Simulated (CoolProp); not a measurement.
CHF3 (R23) at 298.15 K and 2.71 MPa flows at 1.6 m/s in a round tube of 4.6 mm bore and 45 µm roughness, fully developed (64/Re and Nu = 3.66 if laminar; Colebrook and Gnielinski if turbulent). Each further row changes one setting.

The numbers come from the reference Helmholtz-energy equation of state, Penoncello 2003 in CoolProp.

```json
[
 {"case": "as stated", "Reynolds number": "47000", "Darcy friction factor": "0.0389", "pressure drop (Pa/m)": "1100", "heat-transfer coefficient (W/(m² K))": "880", "mass flow (kg/h)": "9.70"},
 {"case": "velocity 3.2 m/s", "Reynolds number": "93900", "Darcy friction factor": "0.0383", "pressure drop (Pa/m)": "4310", "heat-transfer coefficient (W/(m² K))": "1750", "mass flow (kg/h)": "19.4"},
 {"case": "diameter 9.2 mm", "Reynolds number": "93900", "Darcy friction factor": "0.0312", "pressure drop (Pa/m)": "439", "heat-transfer coefficient (W/(m² K))": "713", "mass flow (kg/h)": "38.8"}
]
```

Viscosity comes from a separate model (Shan 2000). Thermal conductivity comes from a separate model (Shan 2000).
